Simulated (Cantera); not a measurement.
A closed system holds: 1 mol CHF₃, 0.036 mol CH₄, equilibrated at 1152 °C and 81.0 Pa.

These are equilibrium values from Cantera (NASA tables, ideal gas, pure condensed phases), not measurements of a reactor. Candidate condensed phases: C, C₆H₆, C₇H₈, C₈H₁₈; 95 gas species. Gases not in the tables: C₂F₆ and larger saturated fluorocarbons. Kinetics and transport are ignored.

Base state: HF 0.711, CF₄ 0.288, CF₂ 0.000248, F 7.92e-5, CF₃ 2.81e-5 (mole fractions); condensed: C(graphite).

Question: What changes in the equilibrium state with this change: CHF₃ replaced by CF₄?

Answer: 
```
species             before     after
----------------  --------  --------
CF₄                  0.288     0.869
HF                   0.711     0.130
CF₂               0.000248  0.000430
CF₃                2.81e-5   6.43e-5
F                  7.92e-5  0.000104
C(graphite), mol     0.572    0.0718
```
